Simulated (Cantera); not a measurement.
Input: 1 mol NaBr, 0.3 mol H2O, 15 mol N2, equilibrated at 877 °C and 2.10 mbar.

Method: chemical equilibrium by Gibbs-energy minimisation in Cantera with the NASA 1993 tables (ideal gas, pure condensed phases). Candidate condensed phases: Br2, H2O, Na, NaBr, NaOH, NaO2, Na2O, Na2O2; 35 gas species. Gases not in the tables: NaBr and NaI dimers. Equilibrium is a limit: real reactors are often held back by kinetics, nucleation or transport.

Base state: N2 0.920, NaBr 0.0613, H2O 0.0184, NaOH 1.48e-5, HBr 1.30e-5 (mole fractions); condensed: gas only.

Problem. What changes in the equilibrium state with this change: temperature from 877 °C to 1775 °C?

Solution. 
```csv
species,before,after
N2,0.920,0.893
NaBr,0.0613,0.0346
Na,6.15e-6,0.0249
Br,7.89e-6,0.0238
H2O,0.0184,0.0123
H,2.46e-9,0.00267
O,<1e-9,0.000775
OH,1.20e-7,0.00120
```

Problem. What changes in the equilibrium state with this change: pressure from 2.10 mbar to 0.100 bar?

Solution. 
| species | before | after |
|---|---|---|
| N2 | 0.920 | 0.951 |
| NaBr | 0.0613 | 0.0297 |
| H2O | 0.0184 | 0.0190 |
| NaOH | 1.48e-5 | 1.03e-5 |
| HBr | 1.30e-5 | 9.33e-6 |
| NaBr(l), mol | 0 | 0.531 |
